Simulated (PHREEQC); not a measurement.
Make-up at 25 °C: 0.029 mol HF, 0.27 mol KF, 2.1e-06 mol H4SiO4 and 0.0003 mol H3PO4 per kg of water. Closed to the air; pH follows from the charge balance.

Model: ion-association model, wateq4f.dat, run in PHREEQC.

Each row changes one thing in this solution. Precipitation was switched off in this run.

```tsv
case	pH	ionic strength (mol/kgw)	F- (mol/kgw)	HF2- (mol/kgw)	HF (mol/kgw)	H2F2 (mol/kgw)	SI of Quartz (SiO2)
as made	4.25	0.270	0.255	0.0144	0.0138	0.000527	-10.90
KF from 0.27 to 0.405 mol/kgw	4.50	0.405	0.387	0.0177	0.0109	0.000338	-10.93
H3PO4 from 0.0003 to 0.00015 mol/kgw	4.25	0.270	0.256	0.0143	0.0137	0.000522	-10.89
0.036 mol/kgw (CH3)4NF added	4.33	0.306	0.290	0.0154	0.0129	0.000465	-10.92
HF from 0.029 to 0.0261 mol/kgw	4.30	0.270	0.257	0.0130	0.0124	0.000429	-10.73
H3PO4 replaced by K3PO4 at the same molality	4.27	0.271	0.257	0.0140	0.0134	0.000494	-10.85
KF left out	2.39	0.00437	0.00385	0.000325	0.0220	0.00126	-7.77
```

Species that the database lacks are ignored. (CH3)4N+ isn't in the database: it is added as a free cation with an ion size of 4 Å. H3PO4, which wateq4f.dat lacks, is added to it with the constant of phreeqc.dat. SiF6-2 is the database's only silicon fluoride.
